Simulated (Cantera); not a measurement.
Standard-state values (1 bar) from the NASA 1993 polynomials, evaluated with Cantera. Values are per mole of reaction as written; species without (g) are pure solids or liquids, kept so even where they would boil at 1 bar.

Problem. Between 1198 and 2198 K, where is each reaction favourable under standard conditions?
- 3 B2O2(g) + 3 Cl2(g) → 2 B2O3(g) + 2 BCl3(g)
- 3 H2O(g) + 2 BCl3(g) → 6 Cl(g) + B2O3 + 3 H2(g)

Solution. 
- 3 B2O2(g) + 3 Cl2(g) → 2 B2O3(g) + 2 BCl3(g): ΔG° is -808 kJ at 1198 K and -559 kJ at 2198 K; it stays negative (K > 1). ΔH° is -1103 kJ and ΔS° -248 J/K at 2198 K.
- 3 H2O(g) + 2 BCl3(g) → 6 Cl(g) + B2O3 + 3 H2(g): ΔG° is 575 kJ at 1198 K and 142 kJ at 2198 K; it stays positive (K < 1). ΔH° is 1120 kJ and ΔS° 445 J/K at 2198 K.
